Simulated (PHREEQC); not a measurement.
# Silver or lead bath: speciation

Solution (45 °C): 0.017 mol/kgw PbCl2, 0.0045 mol/kgw KNO3 and 0.069 mol/kgw Cu(NO3)2. Closed to the air; pH follows from the charge balance.

The numbers come from PHREEQC with the ion-association model, wateq4f.dat.

Give the saturation index SI = log(IAP/K) of Tenorite (CuO), Pb(OH)2 (Pb(OH)2), Cu(OH)2 (Cu(OH)2), Cu2(OH)3NO3 (Cu2(OH)3NO3), Cotunnite (PbCl2), Atacamite (Cu2(OH)3Cl), before anything precipitates. Which could form?

Tenorite -0.49; Pb(OH)2 -1.98; Cu(OH)2 -1.51; Cu2(OH)3NO3 -0.68; Cotunnite -1.58; Atacamite +0.57. Supersaturated: Atacamite. (pH 4.07.)

At this temperature some constants are extrapolated from 25 °C, and those without enthalpy data are left unchanged.

A positive SI says that a solid can form, not how fast.
